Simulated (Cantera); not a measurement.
Standard-state values (1 bar) from the NASA 1993 polynomials, evaluated with Cantera. Values are per mole of reaction as written; species without (g) are pure solids or liquids, kept so even where they would boil at 1 bar. VN, VO: taken at fixed stoichiometry.

6 V + 5 O₃(g) ⇌ 3 V₂O₅, with ΔH° = -5360.7 kJ and ΔS° = -976.6 J/K at 300 K.

Q: How far is the shortcut ΔG° ≈ ΔH°(300 K) − T·ΔS°(300 K) from the full temperature-dependent value at 1398, 1598, 1798, 1998, 2198 K?

A: 
| T (K) | shortcut (kJ) | full (kJ) | difference (kJ) | difference in log10 K | condensed phases |
|---|---|---|---|---|---|
| 1398 | -3995.4 | -4174.5 | 179.1 | -6.69 | V(s), V₂O₅(l) |
| 1598 | -3800.1 | -4047.9 | 247.8 | -8.10 | V(s), V₂O₅(l) |
| 1798 | -3604.7 | -3922.7 | 318.0 | -9.24 | V(s), V₂O₅(l) |
| 1998 | -3409.4 | -3798.0 | 388.6 | -10.16 | V(s), V₂O₅(l) |
| 2198 | -3214.1 | -3672.6 | 458.5 | -10.90 | V(l), V₂O₅(l) |
The shortcut ignores heat capacities and the phase changes listed.
